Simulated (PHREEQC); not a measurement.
Model water analysis in mg/kgw, 25 °C, pH 6.53, pe 0.5:

| constituent | mg/kgw |
|---|---|
| Na | 25.4 |
| K | 19.8 |
| Ca | 87.9 |
| Mg | 2.7 |
| Cl | 119 |
| S(6) as SO4 | 101 |
| Alkalinity as HCO3 | 49.3 |
| B | 0.325 |
| Fe(2) | 2.36 |
| N(-3) as NH4 | 0.0662 |
| Ba | 0.676 |

Valence states are taken as typed.

All values are PHREEQC results (ion-association model, wateq4f.dat), not measurements.

This is a speciation only: nothing precipitates in the calculation.

Question: Estimate the ionic strength.

Answer: ionic strength 0.00895 mol/kgw.

Question: In which forms is Ca present?

Answer: Ca+2 92 %, CaSO4 7.4 %, CaHCO3+ 0.6 % of the Ca.

Saturation is exceeded, for instance for Barite; the values hold only as long as no solid forms. Complexes and solids missing from the database can't appear.
